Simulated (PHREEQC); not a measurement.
Part of a PHREEQC output (ion-association model, phreeqc.dat) (species under 1e-09 mol/kgw left out):

```
Initial solution 1.

-----------------------------Solution composition------------------------------

	Elements           Molality       Moles

	Cl                8.600e-04   8.600e-04
	Cu(2)             4.300e-04   4.300e-04
	S(6)              1.930e-02   1.930e-02
	Zn                4.300e-03   4.300e-03

----------------------------Description of solution----------------------------

                                       pH  =   1.741      Charge balance
                                       pe  =   4.000
    Specific Conductance (µS/cm,  25°C)  = 8269
                        Density (g/cm³)  =   0.99880
                               Volume (L)  =   1.00343
                        Activity of water  =   0.999
                 Ionic strength (mol/kgw)  =   3.907e-02
                       Mass of water (kg)  =   1.000e+00
                 Total alkalinity (eq/kg)  =  -3.000e-02
                       Temperature (°C)  =  25.00
                  Electrical balance (eq)  =   6.980e-15
 Percent error, 100*(Cat-|An|)/(Cat+|An|)  =   0.00
                               Iterations  =   9
                                  Total H  = 1.110424e+02
                                  Total O  = 5.558342e+01

----------------------------Distribution of species----------------------------

                                               Log       Log       Log    mole V
   Species          Molality    Activity  Molality  Activity     Gamma  cm³/mol

   H+              2.101e-02   1.815e-02    -1.677    -1.741    -0.064      0.00
   H2O             5.551e+01   9.992e-01     1.744    -0.000     0.000     18.07
Cl            8.600e-04
   Cl-             8.564e-04   7.108e-04    -3.067    -3.148    -0.081     18.23
   ZnCl+           3.215e-06   2.674e-06    -5.493    -5.573    -0.080    -13.92
   CuCl+           3.516e-07   2.924e-07    -6.454    -6.534    -0.080      0.80
   ZnCl2           1.972e-09   1.990e-09    -8.705    -8.701     0.004    102.03
Cu(2)         4.300e-04
   Cu+2            2.981e-04   1.528e-04    -3.526    -3.816    -0.290    -26.17
   CuSO4           1.315e-04   1.327e-04    -3.881    -3.877     0.004     13.09
   CuCl+           3.516e-07   2.924e-07    -6.454    -6.534    -0.080      0.80
S(6)          1.930e-02
   HSO4-           8.986e-03   7.505e-03    -2.046    -2.125    -0.078     40.43
   SO4-2           8.604e-03   4.253e-03    -2.065    -2.371    -0.306     15.14
   ZnSO4           1.381e-03   1.393e-03    -2.860    -2.856     0.004     21.71
   CuSO4           1.315e-04   1.327e-04    -3.881    -3.877     0.004     13.09
   Zn(SO4)2-2      9.898e-05   4.817e-05    -4.004    -4.317    -0.313    -12.23
Zn            4.300e-03
   Zn+2            2.817e-03   1.398e-03    -2.550    -2.855    -0.304    -24.91
   ZnSO4           1.381e-03   1.393e-03    -2.860    -2.856     0.004     21.71
   Zn(SO4)2-2      9.898e-05   4.817e-05    -4.004    -4.317    -0.313    -12.23
   ZnCl+           3.215e-06   2.674e-06    -5.493    -5.573    -0.080    -13.92
   ZnCl2           1.972e-09   1.990e-09    -8.705    -8.701     0.004    102.03

------------------------------Saturation indices-------------------------------

  Phase               SI** log IAP   log K(298 K,   1 atm)

  H2(g)           -11.53    -14.63   -3.10  H2
  H2O(g)           -1.50     -0.00    1.50  H2O
  O2(g)           -60.22    -63.12   -2.89  O2
  Zn(OH)2(e)      -10.87      0.63   11.50  Zn(OH)2

**For a gas, SI = log10(fugacity). Fugacity = pressure * phi / 1 atm.
  For ideal gases, phi = 1.
```

Task: What share of the Cu does its main species hold, and what mean charge does dissolved Cu carry?

Result: Cu+2 holds 69 % of the Cu; over all its species the charge per Cu is 1.39.

No solid was allowed to form. Complexes and solids missing from the database can't appear. Rows of some solids may be left out of the saturation table. The pe isn't typed and stays at its default of 4, so the indices of metals, sulfur and redox gases mean little.
